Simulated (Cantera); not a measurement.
Input: 1 mol CHF3, equilibrated at 3250 K and 0.330 bar.

These are equilibrium values from Cantera (NASA tables, ideal gas, pure condensed phases), not measurements of a reactor. Candidate condensed phases: C, C6H6, C7H8, C8H18; 95 gas species. The numbers say what is thermodynamically allowed, not how fast it happens.

Base state: F 0.424, HF 0.364, CF2 0.115, CF 0.0790, C3 0.0110, H 0.00252, C 0.00138, C2 0.00117 (mole fractions); condensed: C(graphite).

Task: What changes in the equilibrium state with this change: CHF3 replaced by CCl4?

Result: 
```csv
species,before,after
Cl,0,0.984
C3,0.0110,0.0110
Cl2,0,0.00158
F,0.424,0
HF,0.364,0
CF2,0.115,0
CF,0.0790,0
H,0.00252,0
CF3,0.000783,0
CCl,0,0.000208
C2Cl2,0,0.000131
"C(graphite), mol",0.361,0.840
```
The tables' values for CCl are old estimates; treat these amounts as uncertain.
